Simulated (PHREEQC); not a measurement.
PHREEQC input (ion-association model, wateq4f.dat):

```
SOLUTION 1
  temp 25
  units mol/kgw
  pH 7 charge
  Cl 0.02271
  Zn 0.011
  Na 0.00071
  S(6) 0.0023
  Fe(2) 0.0023
END
```

Output (species under 1e-12 mol/kgw left out):

```
Initial solution 1.

-----------------------------Solution composition------------------------------

	Elements           Molality       Moles

	Cl                2.271e-02   2.271e-02
	Fe(2)             2.300e-03   2.300e-03
	Na                7.100e-04   7.100e-04
	S(6)              2.300e-03   2.300e-03
	Zn                1.100e-02   1.100e-02

----------------------------Description of solution----------------------------

                                       pH  =   5.541      Charge balance
                                       pe  =   4.000
                        Activity of water  =   0.999
                 Ionic strength (mol/kgw)  =   3.847e-02
                       Mass of water (kg)  =   1.000e+00
                 Total alkalinity (eq/kg)  =   1.241e-15
                       Temperature (°C)  =  25.00
                  Electrical balance (eq)  =   2.072e-14
 Percent error, 100*(Cat-|An|)/(Cat+|An|)  =   0.00
                               Iterations  =   6
                                  Total H  = 1.110124e+02
                                  Total O  = 5.551542e+01

----------------------------Distribution of species----------------------------

                                               Log       Log       Log    mole V
   Species          Molality    Activity  Molality  Activity     Gamma  cm³/mol

   H+              3.328e-06   2.877e-06    -5.478    -5.541    -0.063      0.00
   OH-             4.197e-09   3.478e-09    -8.377    -8.459    -0.082     (0)
   H2O             5.551e+01   9.994e-01     1.744    -0.000     0.000     18.07
Cl            2.271e-02
   Cl-             2.236e-02   1.855e-02    -1.651    -1.732    -0.081     (0)
   ZnCl+           3.050e-04   2.539e-04    -3.516    -3.595    -0.080     (0)
   FeCl+           3.351e-05   2.815e-05    -4.475    -4.551    -0.076     (0)
   ZnCl2           4.890e-06   4.933e-06    -5.311    -5.307     0.004     (0)
   ZnOHCl          1.076e-06   1.085e-06    -5.968    -5.964     0.004     (0)
   ZnCl3-          1.233e-07   1.027e-07    -6.909    -6.988    -0.080     (0)
   ZnCl4-2         1.917e-09   9.550e-10    -8.717    -9.020    -0.303     (0)
Fe(2)         2.300e-03
   Fe+2            2.136e-03   1.099e-03    -2.670    -2.959    -0.289     (0)
   FeSO4           1.303e-04   1.314e-04    -3.885    -3.881     0.004     (0)
   FeCl+           3.351e-05   2.815e-05    -4.475    -4.551    -0.076     (0)
   FeOH+           1.437e-07   1.207e-07    -6.842    -6.918    -0.076     (0)
   FeHSO4+         2.972e-09   2.485e-09    -8.527    -8.605    -0.078     (0)
Na            7.100e-04
   Na+             7.076e-04   5.931e-04    -3.150    -3.227    -0.077     (0)
   NaSO4-          2.371e-06   1.999e-06    -5.625    -5.699    -0.074     (0)
S(6)          2.300e-03
   SO4-2           1.355e-03   6.724e-04    -2.868    -3.172    -0.304     (0)
   ZnSO4           7.945e-04   8.016e-04    -3.100    -3.096     0.004     (0)
   FeSO4           1.303e-04   1.314e-04    -3.885    -3.881     0.004     (0)
   Zn(SO4)2-2      8.966e-06   4.381e-06    -5.047    -5.358    -0.311     (0)
   NaSO4-          2.371e-06   1.999e-06    -5.625    -5.699    -0.074     (0)
   HSO4-           2.248e-07   1.881e-07    -6.648    -6.726    -0.078     (0)
   FeHSO4+         2.972e-09   2.485e-09    -8.527    -8.605    -0.078     (0)
Zn            1.100e-02
   Zn+2            9.883e-03   5.085e-03    -2.005    -2.294    -0.289     (0)
   ZnSO4           7.945e-04   8.016e-04    -3.100    -3.096     0.004     (0)
   ZnCl+           3.050e-04   2.539e-04    -3.516    -3.595    -0.080     (0)
   Zn(SO4)2-2      8.966e-06   4.381e-06    -5.047    -5.358    -0.311     (0)
   ZnCl2           4.890e-06   4.933e-06    -5.311    -5.307     0.004     (0)
   ZnOH+           2.317e-06   1.937e-06    -5.635    -5.713    -0.078     (0)
   ZnOHCl          1.076e-06   1.085e-06    -5.968    -5.964     0.004     (0)
   ZnCl3-          1.233e-07   1.027e-07    -6.909    -6.988    -0.080     (0)
   Zn(OH)2         7.659e-09   7.727e-09    -8.116    -8.112     0.004     (0)
   ZnCl4-2         1.917e-09   9.550e-10    -8.717    -9.020    -0.303     (0)

------------------------------Saturation indices-------------------------------

  Phase               SI** log IAP   log K(298 K,   1 atm)

  Bianchite        -3.70     -5.47   -1.76  ZnSO4:6H2O
  Goslarite        -3.51     -5.47   -1.96  ZnSO4:7H2O
  H2(g)           -19.08    -22.23   -3.15  H2
  H2O(g)           -1.51     -0.00    1.51  H2O
  Halite           -6.54     -4.96    1.58  NaCl
  Melanterite      -3.92     -6.13   -2.21  FeSO4:7H2O
  Mirabilite       -8.51     -9.63   -1.11  Na2SO4:10H2O
  O2(g)           -45.02    -47.92   -2.89  O2
  Thenardite       -9.45     -9.63   -0.18  Na2SO4
  Zincite(c)       -2.35      8.79   11.14  ZnO
  Zincosite        -8.48     -5.47    3.01  ZnSO4
  Zn(OH)2-a        -3.66      8.79   12.45  Zn(OH)2
  Zn(OH)2-b        -2.96      8.79   11.75  Zn(OH)2
  Zn(OH)2-c        -3.41      8.79   12.20  Zn(OH)2
  Zn(OH)2-e        -2.71      8.79   11.50  Zn(OH)2
  Zn(OH)2-g        -2.92      8.79   11.71  Zn(OH)2
  Zn2(OH)2SO4      -4.18      3.32    7.50  Zn2(OH)2SO4
  Zn2(OH)3Cl       -4.90     10.30   15.20  Zn2(OH)3Cl
  Zn3O(SO4)2      -21.16     -2.14   19.02  ZnO:2ZnSO4
  Zn4(OH)6SO4      -7.50     20.90   28.40  Zn4(OH)6SO4
  Zn5(OH)8Cl2      -9.10     29.40   38.50  Zn5(OH)8Cl2
  ZnCl2           -12.79     -5.76    7.03  ZnCl2
  ZnMetal         -36.05    -10.29   25.76  Zn
  ZnO(a)           -2.52      8.79   11.31  ZnO
  ZnSO4:H2O        -4.90     -5.47   -0.57  ZnSO4:H2O

**For a gas, SI = log10(fugacity). Fugacity = pressure * phi / 1 atm.
  For ideal gases, phi = 1.
```

This is a speciation only: nothing precipitates in the calculation. Complexes and solids missing from the database can't appear. Rows of some solids may be left out of the saturation table. The pe isn't typed and stays at its default of 4, so the indices of metals, sulfur and redox gases mean little.
